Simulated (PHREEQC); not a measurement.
Part of a PHREEQC output (ion-association model, wateq4f.dat) (species under 1e-09 mol/kgw left out):

```
Initial solution 1.

-----------------------------Solution composition------------------------------

	Elements           Molality       Moles

	Al                1.100e-04   1.100e-04
	C(4)              2.900e-02   2.900e-02
	Na                2.081e-01   2.081e-01

----------------------------Description of solution----------------------------

                                       pH  =  13.026      Charge balance
                                       pe  =   4.000
                        Activity of water  =   0.994
                 Ionic strength (mol/kgw)  =   2.068e-01
                       Mass of water (kg)  =   1.000e+00
                 Total alkalinity (eq/kg)  =   2.084e-01
                       Total CO2 (mol/kg)  =   2.900e-02
                       Temperature (°C)  =  25.00
                  Electrical balance (eq)  =   2.418e-12
 Percent error, 100*(Cat-|An|)/(Cat+|An|)  =   0.00
                               Iterations  =  14
                                  Total H  = 1.111629e+02
                                  Total O  = 5.574367e+01

----------------------------Distribution of species----------------------------

                                               Log       Log       Log    mole V
   Species          Molality    Activity  Molality  Activity     Gamma  cm³/mol

   OH-             1.500e-01   1.056e-01    -0.824    -0.976    -0.152     (0)
   H2O             5.551e+01   9.937e-01     1.744    -0.003     0.000     18.07
Al            1.100e-04
   Al(OH)4-        1.100e-04   7.993e-05    -3.959    -4.097    -0.139     (0)
C(4)          2.900e-02
   NaCO3-          1.517e-02   1.129e-02    -1.819    -1.947    -0.128     (0)
   CO3-2           1.382e-02   4.236e-03    -1.860    -2.373    -0.513     (0)
   HCO3-           1.143e-05   8.504e-06    -4.942    -5.070    -0.128     (0)
   NaHCO3          6.527e-07   6.845e-07    -6.185    -6.165     0.021     (0)
Na            2.081e-01
   Na+             1.929e-01   1.431e-01    -0.715    -0.844    -0.130     (0)
   NaCO3-          1.517e-02   1.129e-02    -1.819    -1.947    -0.128     (0)
   NaHCO3          6.527e-07   6.845e-07    -6.185    -6.165     0.021     (0)

------------------------------Saturation indices-------------------------------

  Phase               SI** log IAP   log K(298 K,   1 atm)

  Al(OH)3(a)       -5.26      5.54   10.80  Al(OH)3
  Boehmite         -3.04      5.55    8.58  AlOOH
  CO2(g)          -10.27    -11.74   -1.47  CO2
  Diaspore         -1.33      5.55    6.88  AlOOH
  Gibbsite         -2.57      5.54    8.11  Al(OH)3
  H2(g)           -34.05    -37.20   -3.15  H2
  H2O(g)           -1.51     -0.00    1.51  H2O
  Nahcolite        -5.37     -5.91   -0.55  NaHCO3
  Natron           -2.78     -4.09   -1.31  Na2CO3:10H2O
  O2(g)           -15.09    -17.98   -2.89  O2
  Thermonatrite    -4.19     -4.06    0.12  Na2CO3:H2O
  Trona            -9.19     -9.98   -0.80  NaHCO3:Na2CO3:2H2O

**For a gas, SI = log10(fugacity). Fugacity = pressure * phi / 1 atm.
  For ideal gases, phi = 1.
```

Task: What share of the Na does its main species hold, and what mean charge does dissolved Na carry?

Result: Na+ holds 93 % of the Na; over all its species the charge per Na is 0.85.

No solid was allowed to form. Complexes and solids missing from the database can't appear. Rows of some solids may be left out of the saturation table. The pe isn't typed and stays at its default of 4, so the indices of metals, sulfur and redox gases mean little.
